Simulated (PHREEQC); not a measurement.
## Spent oxide etchant

Consider water at 25 °C with 0.0013 mol/kgw NH4HF2, 0.014 mol/kgw H2SiF6, 0.013 mol/kgw H3AsO4 and 5.4e-05 mol/kgw HCl. It is in equilibrium with CO2 at log p = -3.5 (atm). Otherwise closed; pH follows from the charge balance.

All values are PHREEQC results (ion-association model, wateq4f.dat), not measurements.

No solid was allowed to form.

Problem. Estimate the pH, ionic strength.

Solution. pH 1.61; ionic strength 0.0430 mol/kgw.

Problem. In which forms is Si present?

Solution. SiF6-2 96 %, H4SiO4 4.4 % of the Si.

Saturation is exceeded, for instance for Quartz (slow to form), Chalcedony (slow to form); the values hold only as long as no solid forms. Complexes and solids missing from the database can't appear. SiF6-2 is the database's only silicon fluoride.
